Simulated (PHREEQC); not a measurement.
Synthetic water in mg/L, 27 °C, pH 7.86, pe 11:

| constituent | mg/L |
|---|---|
| Na | 28.4 |
| K | 0.246 |
| Ca | 12.6 |
| Mg | 0.854 |
| Cl | 44.1 |
| S(6) as SO4 | 24.9 |
| Alkalinity as HCO3 | 7.2 |
| O(0) (dissolved oxygen) | 0.419 |
| Br | 0.994 |
| Li | 0.217 |
| Cd | 0.444 |
| Ba | 0.245 |

Valence states are taken as typed.

All values are PHREEQC results (ion-association model, phreeqc.dat), not measurements.

This is a speciation only: nothing precipitates in the calculation.

Q: Order these Cd species by the share of Cd that they hold, largest first: CdCl+, CdOH+, CdHCO3+, CdSO4, Cd+2.

A: Cd+2 (86 %), CdCl+ (8.3 %), CdSO4 (4.0 %), CdOH+ (0.51 %), CdHCO3+ (0.25 %)

The pH is 7.86 and the ionic strength 0.00251 mol/kgw. The solution is supersaturated, for example in Barite, Otavite, so a real one may precipitate; this is no full list.
